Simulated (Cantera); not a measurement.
Mixture: 13.8 % C2H4, 18.1 % O2, 68.1 % N2, at 2030 Torr, adiabatic and at constant volume. Ignition delay is the time to a rise of 400 K.

Cantera simulation using GRI-Mech 3.0 (53 species, 325 reactions); the numbers are that mechanism's predictions, not measurements. GRI-Mech 3.0 was tuned for natural gas; its chemistry of ethylene as a main component is partial and can be far from experiment.

**Question.** Predict: delay at 1275 K; delay at 1375 K; delay at 1475 K; delay at 1575 K; delay at 1675 K; delay at 1775 K; apparent activation energy between 1575 and 1775 K.

**Answer.** 
```
Property                                               Result
--------------------------------------------------  ---------
delay at 1275 K                                      0.125 ms
delay at 1375 K                                       27.3 µs
delay at 1475 K                                       12.5 µs
delay at 1575 K                                       7.53 µs
delay at 1675 K                                       5.19 µs
delay at 1775 K                                       3.85 µs
apparent activation energy between 1575 and 1775 K  78 kJ/mol
```
